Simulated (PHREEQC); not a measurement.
Part of a PHREEQC output (ion-association model, phreeqc.dat) (species under 1e-09 mol/kgw left out):

```
Initial solution 1.

-----------------------------Solution composition------------------------------

	Elements           Molality       Moles

	Cl                4.700e-03   4.700e-03
	F                 3.434e-01   3.434e-01
	N(-3)             1.700e-01   1.700e-01
	P                 9.000e-03   9.000e-03
	Si                5.700e-04   5.700e-04

----------------------------Description of solution----------------------------

                                       pH  =   2.881      Charge balance
                                       pe  =   4.000
    Specific Conductance (µS/cm,  19°C)  = 13665
                        Density (g/cm³)  =   1.00311
                               Volume (L)  =   1.00770
                        Activity of water  =   0.992
                 Ionic strength (mol/kgw)  =   1.722e-01
                       Mass of water (kg)  =   1.000e+00
                 Total alkalinity (eq/kg)  =  -1.871e-01
                       Temperature (°C)  =  19.00
                  Electrical balance (eq)  =  -2.084e-16
 Percent error, 100*(Cat-|An|)/(Cat+|An|)  =  -0.00
                               Iterations  =  11
                                  Total H  = 1.118953e+02
                                  Total O  = 5.554222e+01

----------------------------Distribution of species----------------------------

                                               Log       Log       Log    mole V
   Species          Molality    Activity  Molality  Activity     Gamma  cm³/mol

   H+              1.632e-03   1.314e-03    -2.787    -2.881    -0.094      0.00
   H2O             5.551e+01   9.919e-01     1.744    -0.004     0.000     18.04
Cl            4.700e-03
   Cl-             4.700e-03   3.425e-03    -2.328    -2.465    -0.137     18.21
F             3.434e-01
   HF              1.313e-01   1.366e-01    -0.882    -0.865     0.017     12.20
   F-              1.070e-01   7.713e-02    -0.971    -1.113    -0.142     -1.06
   HF2-            5.087e-02   3.842e-02    -1.294    -1.415    -0.122     22.09
   SiF6-2          5.700e-04   1.807e-04    -3.244    -3.743    -0.499     43.51
N(-3)         1.700e-01
   NH4+            1.700e-01   1.186e-01    -0.770    -0.926    -0.156     18.02
   NH3             3.207e-08   3.337e-08    -7.494    -7.477     0.017     24.13
P             9.000e-03
   H2PO4-          7.958e-03   6.025e-03    -2.099    -2.220    -0.121     33.86
   H3PO4           1.041e-03   1.083e-03    -2.982    -2.965     0.017     47.05
   HPO4-2          8.680e-07   2.751e-07    -6.061    -6.560    -0.499      8.25
Si            5.700e-04
   SiF6-2          5.700e-04   1.807e-04    -3.244    -3.743    -0.499     43.51

------------------------------Saturation indices-------------------------------

  Phase               SI** log IAP   log K(292 K,   1 atm)

  Chalcedony      -12.35    -15.97   -3.62  SiO2
  H2(g)           -13.80    -16.89   -3.09  H2
  H2O(g)           -1.66     -0.00    1.66  H2O
  NH3(g)           -9.40     -7.48    1.92  NH3
  O2(g)           -57.74    -60.59   -2.85  O2
  Quartz          -11.90    -15.97   -4.07  SiO2
  SiO2(a)         -13.21    -15.97   -2.76  SiO2

**For a gas, SI = log10(fugacity). Fugacity = pressure * phi / 1 atm.
  For ideal gases, phi = 1.
```

### Question
What share of the F does its main species hold, and what mean charge does dissolved F carry?

### Answer
HF holds 38 % of the F; over all its species the charge per F is -0.46.

This is a speciation only: nothing precipitates in the calculation. SiF6-2 is the database's only silicon fluoride. Rows of some solids may be left out of the saturation table. The pe isn't typed and stays at its default of 4, so the indices of metals, sulfur and redox gases mean little. The printed conductance leaves out ions that have no diffusion coefficient in the database.
